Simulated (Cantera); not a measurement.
Input: 1 mol TiN, 0.023 mol H2, 0.43 mol C, equilibrated at 2523 K and 12000 Pa.

Method: chemical equilibrium by Gibbs-energy minimisation in Cantera with the NASA 1993 tables (ideal gas, pure condensed phases). Mutual solubility and eutectic melting of coexisting phases are not modelled. TiN, TiC: taken at fixed stoichiometry. Condensed phases not in the tables: solid solutions among these carbides, nitrides and lower oxides. Equilibrium is a limit: real reactors are often held back by kinetics, nucleation or transport.

| species | before | after |
|---|---|---|
| N2 | 0.892 | 0.711 |
| H2 | 0.0835 | 0.248 |
| H | 0.0232 | 0.0399 |
| Ti | 0.000561 | 0.000628 |
| HCN | 0.000687 | 0.000943 |
| HNC | 8.26e-5 | 0.000113 |
| CN | 1.14e-5 | 9.09e-6 |
| TiC(s), mol | 0.430 | 0.430 |
| TiN(s), mol | 0.570 | 0.570 |
Gas species are given as mole fractions.

**Question.** What was changed between the two runs?
(A) pressure from 12000 Pa to 1000 Pa
(B) temperature from 2523 K to 2625 K
(C) temperature from 2523 K to 2150 K
(D) H2 from 0.023 to 0.081 mol

**Answer.** D, H2 from 0.023 to 0.081 mol
